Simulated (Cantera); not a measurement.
An isothermal, constant-pressure homogeneous reactor starts with C₂H₄ : O₂ : N₂ = 0.0038 : 0.0079 : 1 (molar parts), equivalence ratio 1.4, at 1175 K and 3380 Torr.

Detailed kinetics in Cantera: GRI-Mech 3.0 (53 species, 325 reactions). GRI-Mech 3.0 was tuned for natural gas; its chemistry of ethylene as a main component is partial and can be far from experiment.

x: mole fraction; the columns are a selection and need not sum to one.

```
t (s)         x C₂H₄      x O₂     x CH₄    x CH₂O      x CO      x NO
--------  ----------  --------  --------  --------  --------  --------
0.000500     0.00376   0.00781  3.85e-11  2.26e-10  5.89e-10    <1e-12
0.00119      0.00376   0.00781   1.05e-8   6.10e-8   1.54e-7    <1e-12
0.00284   (withheld)   0.00440  0.000276   8.78e-5   0.00344   2.13e-9
0.00677   (withheld)   0.00269  0.000341   3.43e-5   0.00514   2.62e-9
0.0161    (withheld)   0.00159  0.000305   1.27e-5   0.00584   3.04e-9
0.0384    (withheld)  0.000817  0.000204   4.17e-6   0.00594   3.56e-9
0.0916    (withheld)  0.000332  0.000116   1.20e-6   0.00574   4.02e-9
0.218     (withheld)  0.000121   8.08e-5   3.29e-7   0.00554   3.87e-9
0.520     (withheld)   4.54e-5   7.04e-5   8.35e-8   0.00540   3.30e-9
1.24      (withheld)   1.74e-5   6.75e-5   2.01e-8   0.00530   2.64e-9
2.96      (withheld)   6.66e-6   6.67e-5   5.22e-9   0.00521   2.02e-9
7.04      (withheld)   2.51e-6   6.64e-5   1.63e-9   0.00514   1.49e-9
16.8         9.63e-7   8.83e-7   6.64e-5  6.02e-10   0.00507   1.07e-9
40.0         9.29e-7   2.32e-7   6.64e-5  2.38e-10   0.00499  6.92e-10
```

Question: Some entries are withheld; supply them.

Answer: 
- 0.00284, x C₂H₄: 0.00129
- 0.00677, x C₂H₄: 0.000505
- 0.0161, x C₂H₄: 0.000156
- 0.0384, x C₂H₄: 3.28e-5
- 0.0916, x C₂H₄: 8.55e-6
- 0.218, x C₂H₄: 4.71e-6
- 0.520, x C₂H₄: 3.19e-6
- 1.24, x C₂H₄: 2.13e-6
- 2.96, x C₂H₄: 1.46e-6
- 7.04, x C₂H₄: 1.11e-6
